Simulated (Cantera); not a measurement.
Cantera run:

```python
import numpy as np
import cantera as ct

gas_names = """
    Electron C C+ C- CCL CCLF3 CCL2 CCL2F2 CCL3 CCL3F CCL4 CF CF+ CF2 CF2+ CF3 CF3+ CF4 CH CH+ CHCL
    CHCLF2 CHCL2F CHCL3 CHF3 CH2 CH2CLF CH2CL2 CH2F2 CH3 CH3CL CH3F CH4 C2 C2+ C2- C2CL2 C2CL4 C2CL6
    C2F2 C2F4 C2H C2HCL C2HF C2H2,acetylene C2H2,vinylidene C2H3,vinyl C2H4 C2H5 C2H6 C3 C3H3,propargyl
    C3H4,allene C3H4,propyne C3H4,cyclo- C3H5,allyl C3H6,propylene C3H6,cyclo- C3H7,n-propyl
    C3H7,i-propyl C3H8 C4 C4H2 C4H4,1,3-cyclo- C4H6,butadiene C4H6,2-butyne C4H6,cyclo- C4H8,1-butene
    C4H8,cis2-buten C4H8,tr2-butene C4H8,isobutene C4H8,cyclo- C4H9,n-butyl C4H9,i-butyl C4H9,s-butyl
    C4H9,t-butyl C4H10,isobutane C4H10,n-butane C5 C5H6,1,3cyclo- C5H8,cyclo- C5H10,1-pentene
    C5H10,cyclo- C5H11,pentyl C5H11,t-pentyl C5H12,n-pentane C5H12,i-pentane CH3C(CH3)2CH3 C6H2
    C6H5,phenyl C6H6 C6H10,cyclo- C6H12,1-hexene C6H12,cyclo- C6H13,n-hexyl C7H7,benzyl C7H8
    C7H14,1-heptene C7H15,n-heptyl C7H16,n-heptane C8H8,styrene C8H10,ethylbenz C8H16,1-octene
    C8H17,n-octyl C8H18,isooctane C8H18,n-octane C9H19,n-nonyl C10H8,naphthale C10H21,n-decyl
    C12H9,o-bipheny C12H10,bipheny CL CL+ CL- CLF CLF3 CL2 F F+ F- F2 H H+ H- HCL HF H2 H2+ H2- H2F2
    H3F3 H4F4 H5F5 H6F6 H7F7
""".split()
cond_names = """
    C(gr) C6H6(L) C7H8(L) C8H18(L),n-octa
""".split()


def load(file, names, dense=False):
    # The tables refer to 1 bar. Condensed volumes are neglected.
    table = {s.name: s for s in ct.Species.list_from_file(file)}
    out = []
    for n in names:
        d = dict(table[n].input_data)
        d["thermo"] = dict(d["thermo"], **{"reference-pressure": 1e5})
        if dense:
            d["equation-of-state"] = {"model": "constant-volume", "density": "1e6 g/cm^3"}
        out.append(ct.Species.from_dict(d))
    return out


gas = ct.Solution(thermo="ideal-gas", species=load("nasa_gas.yaml", gas_names))
cond = {s.name: ct.Solution(thermo="fixed-stoichiometry", species=[s], name=s.name)
        for s in load("nasa_condensed.yaml", cond_names, dense=True)}
atoms = {
    'c-C4F8': {'C': 4, 'F': 8},
    'HCl': {'H': 1, 'CL': 1},
    'H2': {'H': 2},
}
top_T = {'C(gr)': 4500}  # K; cautious upper limits of use, not melting points


def equilibrate(T, P, feed):
    n = {}
    for name, mol in feed.items():
        for a, k in atoms[name].items():
            n[a] = n.get(a, 0.0) + k * mol
    gas.TPX = T, P, n
    mass = sum(n.values()) * gas.mean_molecular_weight
    gas.equilibrate("TP")
    valid = [c for c in cond.values() if c.min_temp <= T <= top_T.get(c.name, c.max_temp)]
    mix = ct.Mixture([(gas, mass / gas.mean_molecular_weight)] + [(c, 0.0) for c in valid])
    mix.T, mix.P = T, P
    mix.equilibrate("TP", solver="vcs", rtol=1e-11, max_steps=5000)
    return mix


results = []
feed = {'c-C4F8': 1, 'HCl': 0.077, 'H2': 0.48}  # mol
P = 230  # Pa
for T in [3000, 3250, 3500, 3750, 4000, 4250, 4500, 4750, 5000]:
    mix = equilibrate(T, P, feed)
    results.append((T, P, feed, dict(zip(mix.species_names, mix.species_moles))))
    x = sorted(zip(gas.X, gas.species_names), reverse=True)
    print(f"T = {T:g} K  P = {P:g} Pa  gas = {mix.phase_moles(0):.4g} mol")
    print("   x: " + "  ".join(f"{s} {v:.3e}" for v, s in x if v > 1e-05))
    print("   condensed (mol): " + ("  ".join(f"{mix.phase(i).name} {mix.phase_moles(i):.4g}"
          for i in range(1, mix.n_phases) if mix.phase_moles(i) > 1e-12) or "none"))
```

It prints:

```
T = 3000 K  P = 230 Pa  gas = 9.364 mol
   x: F 6.722e-01  HF 1.006e-01  C3 9.999e-02  CF 7.025e-02  C 1.991e-02  C2 1.124e-02  H 1.004e-02  CL 8.211e-03  CF2 5.676e-03  C5 1.493e-03  C4 3.053e-04  C2H 8.760e-05  HCL 1.117e-05
   condensed (mol): none
T = 3250 K  P = 230 Pa  gas = 10.2 mol
   x: F 6.745e-01  C3 7.553e-02  C 7.180e-02  HF 6.239e-02  CF 4.561e-02  H 3.899e-02  C2 2.219e-02  CL 7.535e-03  CF2 7.348e-04  C5 3.670e-04  C4 1.799e-04  C2H 1.491e-04  H2 3.393e-05
   condensed (mol): none
T = 3500 K  P = 230 Pa  gas = 11.55 mol
   x: F 6.467e-01  C 1.748e-01  H 6.809e-02  C3 3.149e-02  C2 2.607e-02  CF 2.434e-02  HF 2.155e-02  CL 6.663e-03  CF2 9.409e-05  C2H 8.429e-05  C4 4.957e-05  C5 3.860e-05  H2 3.058e-05  CH 1.029e-05
   condensed (mol): none
T = 3750 K  P = 230 Pa  gas = 12.61 mol
   x: F 6.189e-01  C 2.634e-01  H 7.633e-02  C2 1.456e-02  CF 9.749e-03  CL 6.106e-03  HF 5.872e-03  C3 4.985e-03  C2H 1.727e-05  Electron 1.650e-05  CF+ 1.486e-05  H2 1.334e-05  CF2 1.086e-05
   condensed (mol): none
T = 4000 K  P = 230 Pa  gas = 12.97 mol
   x: F 6.117e-01  C 2.930e-01  H 7.818e-02  CL 5.938e-03  C2 5.276e-03  CF 3.486e-03  HF 1.788e-03  C3 4.653e-04  Electron 3.112e-05  CF+ 1.961e-05  C+ 1.170e-05
   condensed (mol): none
T = 4250 K  P = 230 Pa  gas = 13.06 mol
   x: F 6.104e-01  C 3.009e-01  H 7.875e-02  CL 5.894e-03  C2 1.881e-03  CF 1.323e-03  HF 6.213e-04  Electron 6.519e-05  C3 4.681e-05  C+ 4.546e-05  CF+ 1.986e-05
   condensed (mol): none
T = 4500 K  P = 230 Pa  gas = 13.1 mol
   x: F 6.101e-01  C 3.033e-01  H 7.894e-02  CL 5.880e-03  C2 7.280e-04  CF 5.503e-04  HF 2.418e-04  Electron 1.464e-04  C+ 1.294e-04  CF+ 1.712e-05
   condensed (mol): none
T = 4750 K  P = 230 Pa  gas = 13.11 mol
   x: F 6.099e-01  C 3.039e-01  H 7.900e-02  CL 5.873e-03  Electron 3.232e-04  C+ 3.089e-04  C2 3.083e-04  CF 2.495e-04  HF 1.037e-04  CF+ 1.402e-05
   condensed (mol): none
T = 5000 K  P = 230 Pa  gas = 13.12 mol
   x: F 6.096e-01  C 3.038e-01  H 7.900e-02  CL 5.869e-03  Electron 6.749e-04  C+ 6.626e-04  C2 1.415e-04  CF 1.219e-04  HF 4.828e-05  CF+ 1.147e-05
   condensed (mol): none
```

Method: chemical equilibrium by Gibbs-energy minimisation in Cantera with the NASA 1993 tables (ideal gas, pure condensed phases). The feed counts by its element totals alone.
